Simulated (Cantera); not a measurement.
A perfectly stirred reactor is fed with 7.66 % CH₄, 19.4 % O₂, 73.0 % N₂, at 10.9 atm; it is adiabatic with a 723 K inlet, and is followed from long to short residence time, starting on the burning branch (τ in s: 0.099, 0.044, 0.019, 0.0084, 0.0037, 0.0016, 0.0007, 0.00031, 0.00014, 5.9e-05, 2.6e-05, 1.1e-05, 5e-06).

Cantera simulation using GRI-Mech 3.0 (53 species, 325 reactions); the numbers are that mechanism's predictions, not measurements.

Q: Predict: blow-out, bracketed by the residence times tried; x(CH₄) at τ = 99.0 ms; x(O₂) at τ = 99.0 ms; x(H₂O₂) at τ = 99.0 ms; x(CH₂O) at τ = 99.0 ms; x(H₂O) at τ = 99.0 ms; x(CH₄) at τ = 0.700 ms; x(O₂) at τ = 0.700 ms; x(H₂O₂) at τ = 0.700 ms; x(CH₂O) at τ = 0.700 ms; x(H₂O) at τ = 0.700 ms.

A: 
```json
{
 "blow_out_bracketed_by_the_residence_times_tried": "burning at 26.0 µs, out at 11.0 µs",
 "x(CH₄) at τ = 99.0 ms": "3.68e-7",
 "x(O₂) at τ = 99.0 ms": "0.0382",
 "x(H₂O₂) at τ = 99.0 ms": "4.22e-7",
 "x(CH₂O) at τ = 99.0 ms": "6.03e-8",
 "x(H₂O) at τ = 99.0 ms": "0.151",
 "x(CH₄) at τ = 0.700 ms": "3.81e-5",
 "x(O₂) at τ = 0.700 ms": "0.0412",
 "x(H₂O₂) at τ = 0.700 ms": "5.31e-7",
 "x(CH₂O) at τ = 0.700 ms": "6.61e-6",
 "x(H₂O) at τ = 0.700 ms": "0.150"
}
```
